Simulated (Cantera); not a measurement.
Source: NASA polynomial tables (part measured, part estimated), evaluated in Cantera. Values are per mole of reaction as written; species without (g) are pure solids or liquids, kept so even where they would boil at 1 bar.

Si + Si3N4 + O2(g) = 2 Si2N2O, with ΔH° = -1150.2 kJ and ΔS° = -244.9 J/K at 300 K.

**Question.** How far is the shortcut ΔG° ≈ ΔH°(300 K) − T·ΔS°(300 K) from the full temperature-dependent value at 1075, 1150, 1225, 1300, 1375, 1450, 1525, 1600 K?

**Answer.** 
```tsv
T (K)	shortcut (kJ)	full (kJ)	difference (kJ)	difference in log10 K
1075	-887.0	-896.2	9.3	-0.45
1150	-868.6	-879.6	11.0	-0.50
1225	-850.2	-863.1	12.9	-0.55
1300	-831.9	-846.6	14.8	-0.59
1375	-813.5	-830.2	16.7	-0.64
1450	-795.1	-813.9	18.7	-0.67
1525	-776.8	-797.5	20.8	-0.71
1600	-758.4	-781.2	22.9	-0.75
```
The shortcut ignores the heat-capacity change of the reaction.
